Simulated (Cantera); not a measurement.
Charge: 1 mol Fe, 2.4 mol NH3, 19 mol CO, held at 950 °C and 0.0280 bar.

Method: chemical equilibrium by Gibbs-energy minimisation in Cantera with the NASA 1993 tables (ideal gas, pure condensed phases). Candidate condensed phases: C, C6H6, C7H8, C8H18, Fe, Fe(CO)5, FeO, Fe(OH)2, Fe(OH)3, Fe2O3, Fe3O4, H2O; 140 gas species. Condensed phases not in the tables: cementite and carbon dissolved in iron. Equilibrium is a limit: real reactors are often held back by kinetics, nucleation or transport.

Base state: CO 0.798, H2 0.151, N2 0.0504, CO2 0.000245, H2O 6.78e-5 (mole fractions); condensed: C(graphite) + Fe(γ).

### Question
What changes in the equilibrium state with this change: NH3 from 2.4 to 6.5 mol?

### Answer
```
species             before     after
----------------  --------  --------
CO                   0.798     0.594
H2                   0.151     0.305
N2                  0.0504     0.102
CH4                8.52e-6   3.46e-5
HCN                8.37e-6   1.69e-5
CO2               0.000245  0.000135
H2O                6.78e-5  0.000102
C(graphite), mol   0.00703   0.00593
Fe(γ), mol            1.00      1.00
```
